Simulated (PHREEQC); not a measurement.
Part of a PHREEQC output (ion-association model, wateq4f.dat) (species under 1e-09 mol/kgw left out):

```
Initial solution 1.

-----------------------------Solution composition------------------------------

	Elements           Molality       Moles

	B                 1.000e-04   1.000e-04
	Cs                8.500e-03   8.500e-03
	F                 8.900e-03   8.900e-03
	P                 3.100e-05   3.100e-05
	Pb                5.000e-05   5.000e-05

----------------------------Description of solution----------------------------

                                       pH  =   4.484      Charge balance
                                       pe  =   4.000
                        Activity of water  =   1.000
                 Ionic strength (mol/kgw)  =   8.674e-03
                       Mass of water (kg)  =   1.000e+00
                 Total alkalinity (eq/kg)  =  -3.310e-04
                       Temperature (°C)  =   3.80
                  Electrical balance (eq)  =  -4.024e-14
 Percent error, 100*(Cat-|An|)/(Cat+|An|)  =  -0.00
                               Iterations  =   7
                                  Total H  = 1.110131e+02
                                  Total O  = 5.550662e+01

----------------------------Distribution of species----------------------------

                                               Log       Log       Log    mole V
   Species          Molality    Activity  Molality  Activity     Gamma  cm³/mol

   H+              3.565e-05   3.281e-05    -4.448    -4.484    -0.036      0.00
   H2O             5.551e+01   9.997e-01     1.744    -0.000     0.000     18.02
B             1.000e-04
   H3BO3           8.723e-05   8.740e-05    -4.059    -4.058     0.001     (0)
   BF2(OH)2-       6.657e-06   6.033e-06    -5.177    -5.219    -0.043     (0)
   BF4-            3.045e-06   2.759e-06    -5.516    -5.559    -0.043     (0)
   BF3OH-          2.835e-06   2.570e-06    -5.547    -5.590    -0.043     (0)
   BF(OH)3-        2.357e-07   2.136e-07    -6.628    -6.670    -0.043     (0)
   H2BO3-          1.115e-09   1.011e-09    -8.953    -8.995    -0.043     (0)
Cs            8.500e-03
   Cs+             8.500e-03   7.739e-03    -2.071    -2.111    -0.041     (0)
F             8.900e-03
   F-              8.579e-03   7.796e-03    -2.067    -2.108    -0.042     (0)
   HF              2.661e-04   2.666e-04    -3.575    -3.574     0.001     (0)
   HF2-            7.014e-06   6.374e-06    -5.154    -5.196    -0.042     (0)
   BF2(OH)2-       6.657e-06   6.033e-06    -5.177    -5.219    -0.043     (0)
   PbF+            4.666e-06   4.248e-06    -5.331    -5.372    -0.041     (0)
   BF4-            3.045e-06   2.759e-06    -5.516    -5.559    -0.043     (0)
   BF3OH-          2.835e-06   2.570e-06    -5.547    -5.590    -0.043     (0)
   PbF2            6.748e-07   6.761e-07    -6.171    -6.170     0.001     (0)
   H2F2            3.826e-07   3.834e-07    -6.417    -6.416     0.001     (0)
   BF(OH)3-        2.357e-07   2.136e-07    -6.628    -6.670    -0.043     (0)
   PbF3-           4.194e-08   3.819e-08    -7.377    -7.418    -0.041     (0)
P             3.100e-05
   H2PO4-          3.083e-05   2.815e-05    -4.511    -4.551    -0.039     (0)
   H3PO4           1.034e-07   1.036e-07    -6.986    -6.985     0.001     (0)
   HPO4-2          6.770e-08   4.688e-08    -7.169    -7.329    -0.160     (0)
Pb            5.000e-05
   Pb+2            4.460e-05   3.064e-05    -4.351    -4.514    -0.163     (0)
   PbF+            4.666e-06   4.248e-06    -5.331    -5.372    -0.041     (0)
   PbF2            6.748e-07   6.761e-07    -6.171    -6.170     0.001     (0)
   PbF3-           4.194e-08   3.819e-08    -7.377    -7.418    -0.041     (0)
   PbOH+           2.000e-08   1.821e-08    -7.699    -7.740    -0.041     (0)

------------------------------Saturation indices-------------------------------

  Phase               SI** log IAP   log K(276 K,   1 atm)

  H2(g)           -16.97    -20.02   -3.05  H2
  H2O(g)           -2.10     -0.00    2.10  H2O
  Hxypyromorphite  -1.46    -64.25  -62.79  Pb5(PO4)3OH
  Litharge         -9.18      4.45   13.64  PbO
  Massicot         -9.40      4.45   13.85  PbO
  Minium          -49.12     30.33   79.46  Pb3O4
  O2(g)           -57.01    -59.71   -2.70  O2
  Pb(BO2)2        -11.60     -3.66    7.94  Pb(BO2)2
  Pb(OH)2          -4.48      4.45    8.93  Pb(OH)2
  Pb2O(OH)2       -17.29      8.91   26.20  PbO:Pb(OH)2
  Pb2O3           -35.16     25.88   61.04  Pb2O3
  PbF2             -1.33     -8.73   -7.40  PbF2
  PbHPO4            0.01    -11.84  -11.86  PbHPO4
  PbMetal         -16.76    -12.51    4.25  Pb
  PbO:0.3H2O       -8.53      4.45   12.98  PbO:0.33H2O
  Plattnerite     -31.85     21.42   53.27  PbO2

**For a gas, SI = log10(fugacity). Fugacity = pressure * phi / 1 atm.
  For ideal gases, phi = 1.
```

Question: What share of the Pb does its main species hold, and what mean charge does dissolved Pb carry?

Answer: Pb+2 holds 89 % of the Pb; over all its species the charge per Pb is 1.88.

Precipitation was switched off in this run. Complexes and solids missing from the database can't appear. H3PO4, which wateq4f.dat lacks, is added to it with the constant of phreeqc.dat. Constants without temperature data keep their 25 °C values here. Real BF4- forms and hydrolyses slowly; the run takes it at equilibrium. The database has no phosphate complexes of Pb. Rows of some solids may be left out of the saturation table. The pe isn't typed and stays at its default of 4, so the indices of metals, sulfur and redox gases mean little. Solids whose constants lack an enthalpy keep their 25 °C log K in the table.
